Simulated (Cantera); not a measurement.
**Metals in furnace atmospheres: Ni + H2S + H2**

Input: 1 mol Ni, 0.0087 mol H2S, a varied amount of H2, held at 0.330 bar.

These are equilibrium values from Cantera (NASA tables, ideal gas, pure condensed phases), not measurements of a reactor. Candidate condensed phases: Ni, NiS, NiS2, Ni3S2, Ni3S4, S; 9 gas species. Equilibrium is a limit: real reactors are often held back by kinetics, nucleation or transport.

Stable condensed phases:

```
T in °C \ n(H2) in mol
         4.5 7.2  11  18  29  45  71 110 180 280
   1002    A   A   A   A   A   A   A   A   A   A
    952    A   A   A   A   A   A   A   A   A   A
    902    A   A   A   A   A   A   A   A   A   A
    852    A   A   A   A   A   A   A   A   A   A
    802    A   A   A   A   A   A   A   A   A   A
    752    A   A   A   A   A   A   A   A   A   A
    702    A   A   A   A   A   A   A   A   A   A
    652    A   A   A   A   A   A   A   A   A   A
    602    B   A   A   A   A   A   A   A   A   A
    552    B   B   A   A   A   A   A   A   A   A
    502    B   B   B   B   A   A   A   A   A   A
    452    B   B   B   B   B   B   A   A   A   A
    402    B   B   B   B   B   B   B   B   A   A
    352    B   B   B   B   B   B   B   B   B   B
```

A: Ni; B: Ni + Ni3S2.
